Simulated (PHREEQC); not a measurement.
City or well water: speciation

Synthetic water in mg/kgw, 25 °C, pH 7.41, pe 0.5:

```csv
constituent,mg/kgw
Na,17.8
K,30.1
Ca,19.6
Mg,2.33
Cl,24.3
S(6) as SO4,38.8
Alkalinity as HCO3,76.5
Br,6.55
Zn,3.31
Ba,1.23
Fe(2),0.0272
```

Valence states are taken as typed.

All values are PHREEQC results (ion-association model, wateq4f.dat), not measurements.

Precipitation was switched off in this run.

Problem. Estimate the charge-balance error.

Solution. charge-balance error 0.1 %.

Problem. In which forms is Fe present?

Solution. Fe+2 86 %, FeHCO3+ 8.1 %, FeSO4 3.4 %, FeCO3 2.2 %, FeOH+ 0.6 % of the Fe.

The solution is supersaturated, for example in Barite, so a real one may precipitate; this is no full list. The database's zinc carbonate complexes are estimates, stronger than later reviews accept.
